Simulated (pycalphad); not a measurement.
Source of the numbers: pycalphad with the COST 507 light-alloy database (1999); pressure 1 atm. The data set is of 1999 and partly superseded. Not assessed as a whole: an extrapolation from subsystems, which can miss ternary compounds. Phase fractions are per mole of atoms. Kinetics are ignored, which matters at the lower temperatures.

### Question
Give the equilibrium state of Ti-12.19Si-13.58V (at.%) at 1450 K.

### Answer
BCC_A2, fraction 0.790, with 5.7 Si, 17.2 V at.%; SI3TI5, fraction 0.210, with 36.6 Si, no V at.%.

### Question
Give the equilibrium state of Ti-12.19Si-13.58V (at.%) at 550 K.

### Answer
SITI3, fraction 0.484, with 25.0 Si, no V at.%; HCP_A3, fraction 0.364, with 0.25 Si, 0.36 V at.%; BCC_A2, fraction 0.152, with <0.01 Si, 88.6 V at.%.

Database names, with the compositions (at.%) that they take in these runs: SI3TI5: Ti 63 Si 37; SITI3: Ti 75 Si 25. BCC_A2 is bcc; HCP_A3 is hcp. An entry "none" or "no" means that the model of the phase leaves that element out.
